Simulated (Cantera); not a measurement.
## Gas-phase reforming

A perfectly stirred reactor is fed with CH4 : H2O = 1 : 1.4 (molar parts), at 3.65 atm; it is held at 1398 K, and followed from long to short residence time.

Detailed kinetics in Cantera: GRI-Mech 3.0 (53 species, 325 reactions).

| τ (s) | x CH4 | x H2O | x H2O2 | x H2 | x CH2O |
|---|---|---|---|---|---|
| 2.6 | 0.250 | 0.504 | <1e-12 | 0.180 | 9.49e-7 |
| 0.67 | 0.319 | 0.544 | <1e-12 | 0.100 | 1.42e-6 |
| 0.18 | 0.378 | 0.569 | <1e-12 | 0.0378 | 1.87e-6 |
| 0.046 | 0.406 | 0.580 | <1e-12 | 0.00937 | 1.79e-6 |
| 0.012 | 0.414 | 0.583 | <1e-12 | 0.00179 | 9.40e-7 |
| 0.0031 | 0.416 | 0.583 | <1e-12 | 0.000339 | 2.08e-7 |
| 0.00082 | 0.417 | 0.583 | <1e-12 | 7.87e-5 | 3.38e-8 |
x: mole fraction; the columns are a selection and need not sum to one.
